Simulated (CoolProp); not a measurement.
The fluid at 293.15 K and 1.82 MPa flows at 2.6 m/s in a round tube of 50 mm bore and 15 µm roughness, fully developed (64/Re and Nu = 3.66 if laminar; Colebrook and Gnielinski if turbulent). The same conditions are run with several fluids, on thermodynamics alone (safety and materials aside).

Values from CoolProp's reference Helmholtz-energy equation of state of each fluid (oxygen: Schmidt 1985; nitrogen: Span 2000; CHF3 (R23): Penoncello 2003; dry air: Lemmon 2000; R13: Platzer 1990). The equations of Platzer and Polt are older, rougher fits. Blends and air are pseudo-pure fits.

```csv
fluid,Reynolds number,Darcy friction factor,pressure drop (Pa/m),heat-transfer coefficient (W/(m² K)),mass flow (kg/h)
oxygen,152000,0.0183,30.0,153,445
nitrogen,153000,0.0183,26.0,150,386
CHF3 (R23),539000,0.0162,68.5,(withheld),(withheld)
dry air,153000,0.0183,26.9,151,400
R13,(withheld),0.0158,(withheld),431,1810
```

Question: Some entries are withheld; supply them.

Answer: 
- CHF3 (R23), heat-transfer coefficient (W/(m² K)): 326
- CHF3 (R23), mass flow (kg/h): 1150
- R13, Reynolds number: 855000
- R13, pressure drop (Pa/m): 105

Transport values come from each fluid's own correlations; those of R13 are estimates that may be off by 10 % or more.
